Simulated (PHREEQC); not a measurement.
PHREEQC input (ion-association model, wateq4f.dat):

```
SOLUTION_SPECIES
  PO4-3 + 3H+ = H3PO4  # constants of phreeqc.dat
    -log_k 21.721
    -delta_h -10.1 kJ
SOLUTION 1
  temp 60
  units mol/kgw
  pH 7 charge
  Cl 0.052
  Mg 0.026
  P 4.1e-05
  Na 8.2e-05
END
```

Output:

```
Initial solution 1.

-----------------------------Solution composition------------------------------

	Elements           Molality       Moles

	Cl                5.200e-02   5.200e-02
	Mg                2.600e-02   2.600e-02
	Na                8.200e-05   8.200e-05
	P                 4.100e-05   4.100e-05

----------------------------Description of solution----------------------------

                                       pH  =   6.856      Charge balance
                                       pe  =   4.000
                        Activity of water  =   0.999
                 Ionic strength (mol/kgw)  =   7.798e-02
                       Mass of water (kg)  =   1.000e+00
                 Total alkalinity (eq/kg)  =   4.100e-05
                       Temperature (°C)  =  60.00
                  Electrical balance (eq)  =   6.553e-17
 Percent error, 100*(Cat-|An|)/(Cat+|An|)  =   0.00
                               Iterations  =   8
                                  Total H  = 1.110125e+02
                                  Total O  = 5.550639e+01

----------------------------Distribution of species----------------------------

                                               Log       Log       Log    mole V
   Species          Molality    Activity  Molality  Activity     Gamma  cm³/mol

   OH-             8.670e-07   6.655e-07    -6.062    -6.177    -0.115     (0)
   H+              1.686e-07   1.393e-07    -6.773    -6.856    -0.083      0.00
   H2O             5.551e+01   9.987e-01     1.744    -0.001     0.000     18.32
Cl            5.200e-02
   Cl-             5.200e-02   4.002e-02    -1.284    -1.398    -0.114     (0)
H(0)          1.976e-25
   H2              9.878e-26   1.006e-25   -25.005   -24.998     0.008     (0)
Mg            2.600e-02
   Mg+2            2.596e-02   1.064e-02    -1.586    -1.973    -0.387     (0)
   MgHPO4          2.723e-05   2.772e-05    -4.565    -4.557     0.008     (0)
   MgOH+           5.832e-06   4.688e-06    -5.234    -5.329    -0.095     (0)
   MgH2PO4+        2.949e-06   2.335e-06    -5.530    -5.632    -0.101     (0)
   MgPO4-          1.071e-06   8.479e-07    -5.970    -6.072    -0.101     (0)
Na            8.200e-05
   Na+             8.200e-05   6.437e-05    -4.086    -4.191    -0.105     (0)
   NaHPO4-         3.102e-10   2.456e-10    -9.508    -9.610    -0.101     (0)
O(0)          1.037e-32
   O2              5.186e-33   5.280e-33   -32.285   -32.277     0.008     (0)
P             4.100e-05
   MgHPO4          2.723e-05   2.772e-05    -4.565    -4.557     0.008     (0)
   HPO4-2          5.097e-06   1.957e-06    -5.293    -5.708    -0.416     (0)
   H2PO4-          4.653e-06   3.684e-06    -5.332    -5.434    -0.101     (0)
   MgH2PO4+        2.949e-06   2.335e-06    -5.530    -5.632    -0.101     (0)
   MgPO4-          1.071e-06   8.479e-07    -5.970    -6.072    -0.101     (0)
   NaHPO4-         3.102e-10   2.456e-10    -9.508    -9.610    -0.101     (0)
   H3PO4           1.078e-10   1.098e-10    -9.967    -9.960     0.008     (0)
   PO4-3           1.020e-10   1.184e-11    -9.991   -10.926    -0.935     (0)

------------------------------Saturation indices-------------------------------

  Phase               SI** log IAP   log K(333 K,   1 atm)

  Brucite          -3.02     11.74   14.75  Mg(OH)2
  H2(g)           -21.71    -25.00   -3.29  H2
  H2O(g)           -0.70     -0.00    0.70  H2O
  Halite           -7.24     -5.59    1.65  NaCl
  O2(g)           -29.21    -32.28   -3.06  O2

**For a gas, SI = log10(fugacity). Fugacity = pressure * phi / 1 atm.
  For ideal gases, phi = 1.
```

This is a speciation only: nothing precipitates in the calculation. H3PO4, which wateq4f.dat lacks, is added to it with the constant of phreeqc.dat. Away from 25 °C the constants follow the database's enthalpies or fits; those with neither stay at their 25 °C values. Rows of some solids may be left out of the saturation table. The pe isn't typed and stays at its default of 4, so the indices of metals, sulfur and redox gases mean little. Solids whose constants lack an enthalpy keep their 25 °C log K in the table.
